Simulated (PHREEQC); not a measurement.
**Silver or lead bath: an equilibrium model**

Solution (23 °C): 0.0043 mol Pb(NO3)2, 0.0027 mol HF and 0.0044 mol Na2SO4 per kg of water. Closed to the air; pH follows from the charge balance.

All values are PHREEQC results (ion-association model, wateq4f.dat), not measurements.

Problem. Give the saturation index SI = log(IAP/K) of Anglesite (PbSO4), PbF2 (PbF2), Mirabilite (Na2SO4:10H2O), Pb(OH)2 (Pb(OH)2), Larnakite (PbO:PbSO4), before anything precipitates. Which could form?

Solution. Anglesite +2.19; PbF2 -1.35; Mirabilite -5.83; Pb(OH)2 -5.00; Larnakite -2.14. Supersaturated: Anglesite. (pH 3.02.)
